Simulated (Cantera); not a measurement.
Cantera run, input and output.

```python
import numpy as np
import cantera as ct

gas = ct.Solution("gri30.yaml")
gas.TPX = 300, 500000, {'C2H4': 1, 'O2': 4.55, 'N2': 17.1}
inlet = ct.Reservoir(gas, clone=True)
gas.equilibrate("HP")  # start burning
reactor = ct.IdealGasConstPressureReactor(gas, energy="on", clone=False)
exhaust = ct.Reservoir(gas, clone=True)
tau = [0.14, 0.07, 0.035, 0.018, 0.0091, 0.0046, 0.0023, 0.0012, 0.0006, 0.00031, 0.00015, 7.8e-05][0]
for a, b in ((inlet, reactor), (reactor, exhaust)):
    ct.MassFlowController(a, b, mdot=lambda t: reactor.mass / tau)
net = ct.ReactorNet([reactor])
show = ['C2H4', 'O2', 'OH', 'O', 'HO2', 'H2']

rows = []
print(f"{'tau/s':>10s}{'T/K':>9s}" + "".join(f"{s:>11s}" for s in show))
for tau in [0.14, 0.07, 0.035, 0.018, 0.0091, 0.0046, 0.0023, 0.0012, 0.0006, 0.00031, 0.00015, 7.8e-05]:
    net.initial_time = 0.0
    net.advance(30 * tau)
    before = gas.X
    net.advance(40 * tau)
    drift = np.max(np.abs(gas.X - before) / (gas.X + 1e-9))
    rows.append([gas.T, *gas[show].X, drift])
    print(f"{tau:10.3e}{gas.T:9.1f}" + "".join(f"{x:11.3e}" for x in gas[show].X))
```

Result:

```
     tau/s      T/K       C2H4         O2         OH          O        HO2         H2
 1.400e-01   1931.5  1.479e-06  6.824e-02  7.862e-04  6.032e-05  1.482e-06  3.576e-05
 7.000e-02   1930.5  2.657e-06  6.829e-02  8.628e-04  7.319e-05  1.664e-06  4.450e-05
 3.500e-02   1928.8  4.557e-06  6.834e-02  9.823e-04  9.592e-05  2.004e-06  5.975e-05
 1.800e-02   1926.0  7.343e-06  6.840e-02  1.146e-03  1.323e-04  2.577e-06  8.392e-05
 9.100e-03   1921.8  1.160e-05  6.851e-02  1.367e-03  1.920e-04  3.567e-06  1.233e-04
 4.600e-03   1915.4  1.794e-05  6.870e-02  1.645e-03  2.850e-04  5.183e-06  1.847e-04
 2.300e-03   1905.8  2.757e-05  6.902e-02  1.982e-03  4.286e-04  7.810e-06  2.798e-04
 1.200e-03   1892.5  4.111e-05  6.950e-02  2.339e-03  6.247e-04  1.165e-05  4.112e-04
 6.000e-04   1871.9  6.332e-05  7.035e-02  2.738e-03  9.162e-04  1.799e-05  6.113e-04
 3.100e-04   1843.4  9.760e-05  7.164e-02  3.091e-03  1.277e-03  2.736e-05  8.736e-04
 1.500e-04   1797.4  1.658e-04  7.400e-02  3.346e-03  1.725e-03  4.399e-05  1.256e-03
 7.800e-05   1734.4  2.981e-04  7.779e-02  3.290e-03  2.014e-03  7.048e-05  1.705e-03
```

Computed with Cantera and GRI-Mech 3.0 (53 species, 325 reactions). GRI-Mech 3.0 was tuned for natural gas; its chemistry of ethylene as a main component is partial and can be far from experiment.
